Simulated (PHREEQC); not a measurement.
PHREEQC input (Pitzer model, pitzer.dat):

```
SOLUTION 1
  temp 20
  units mmol/kgw
  pH 7 charge
  Br 12
  Na 15.5
  S(6) 2.9
  K 5.8
  Cl 3.5
END
```

Output (species under 1e-12 mol/kgw left out):

```
Initial solution 1.

-----------------------------Solution composition------------------------------

	Elements           Molality       Moles

	Br                1.200e-02   1.200e-02
	Cl                3.500e-03   3.500e-03
	K                 5.800e-03   5.800e-03
	Na                1.550e-02   1.550e-02
	S(6)              2.900e-03   2.900e-03

----------------------------Description of solution----------------------------

                                       pH  =   7.108      Charge balance
                                       pe  =   4.000
    Specific Conductance (µS/cm,  20°C)  = 2241
                        Density (g/cm³)  =   0.99972
                               Volume (L)  =   1.00223
                        Activity of water  =   0.999
                 Ionic strength (mol/kgw)  =   2.420e-02
                       Mass of water (kg)  =   1.000e+00
                 Total alkalinity (eq/kg)  =   2.796e-18
                       Temperature (°C)  =  20.00
                  Electrical balance (eq)  =  -1.538e-14
 Percent error, 100*(Cat-|An|)/(Cat+|An|)  =  -0.00
                               Iterations  =   6
                         Gamma iterations  =   3
                      Osmotic coefficient  =   0.94337
                         Density of water  =   0.99820
                                  Total H  = 1.110124e+02
                                  Total O  = 5.551782e+01

----------------------------Distribution of species----------------------------

                                                    MacInnes  MacInnes
                                MacInnes       Log       Log       Log    mole V
   Species          Molality    Activity  Molality  Activity     Gamma  cm³/mol

   OH-             1.021e-07   8.768e-08    -6.991    -7.057    -0.066     -4.19
   H+              9.047e-08   7.802e-08    -7.043    -7.108    -0.064      0.00
   H2O             5.551e+01   9.993e-01     1.744    -0.000     0.000     18.05
Br            1.200e-02
   Br-             1.200e-02   1.032e-02    -1.921    -1.986    -0.066     24.48
Cl            3.500e-03
   Cl-             3.500e-03   3.008e-03    -2.456    -2.522    -0.066     18.02
K             5.800e-03
   K+              5.800e-03   4.972e-03    -2.237    -2.303    -0.067      8.94
Na            1.550e-02
   Na+             1.550e-02   1.334e-02    -1.810    -1.875    -0.065     -1.58
S(6)          2.900e-03
   SO4-2           2.900e-03   1.540e-03    -2.538    -2.813    -0.275     14.32
   HSO4-           1.159e-08   9.972e-09    -7.936    -8.001    -0.065     40.02

------------------------------Saturation indices-------------------------------

  Phase               SI** log IAP   log K(293 K,   1 atm)

  Arcanite         -5.47     -7.42   -1.95  K2SO4
  Glaserite       -10.53    -14.41   -3.88  NaK3(SO4)2
  H2O(g)           -1.63     -0.00    1.63  H2O
  Halite           -5.97     -4.40    1.57  NaCl
  Mirabilite       -5.10     -6.57   -1.46  Na2SO4:10H2O
  Misenite        -69.96    -80.76  -10.81  K8H6(SO4)7
  Sylvite          -5.67     -4.83    0.84  KCl
  Thenardite       -6.29     -6.56   -0.28  Na2SO4

**For a gas, SI = log10(fugacity). Fugacity = pressure * phi / 1 atm.
  For ideal gases, phi = 1.
```

This is a speciation only: nothing precipitates in the calculation. Rows of some solids may be left out of the saturation table. The pe isn't typed and stays at its default of 4, so the indices of metals, sulfur and redox gases mean little.
